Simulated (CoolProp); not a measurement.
Acetone at 298.15 K and 3.34 MPa is throttled through a valve to 0.379 MPa with no heat exchange. Each further row changes one setting.

Computed with CoolProp (reference Helmholtz-energy equation of state, Lemmon 2006). It is a short technical equation, of lower accuracy than the large ones.

```tsv
case	temperature change (K)	final density (kg/m³)
as stated	+1.0	784
outlet pressure 0.114 MPa	+1.1	783
outlet pressure 0.493 MPa	+1.0	784
```
